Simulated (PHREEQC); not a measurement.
Metal-bearing waste water

Dissolve 0.22 mol CuSO4, 8.4e-05 mol CuCl2, 0.0068 mol H2SO4 and 0.021 mol Na2SO4 per kg of water at 65 °C. Closed to the air; pH follows from the charge balance.

The numbers come from PHREEQC with the ion-association model, wateq4f.dat.

Question: Give the saturation index SI = log(IAP/K) of Tenorite (CuO), Chalcanthite (CuSO4:5H2O), Mirabilite (Na2SO4:10H2O), Atacamite (Cu2(OH)3Cl), before anything precipitates. Which could form?

Answer: Tenorite -2.20; Chalcanthite -0.79; Mirabilite -5.42; Atacamite -4.50. All of them are undersaturated. (pH 2.86.)

Constants without temperature data keep their 25 °C values here.
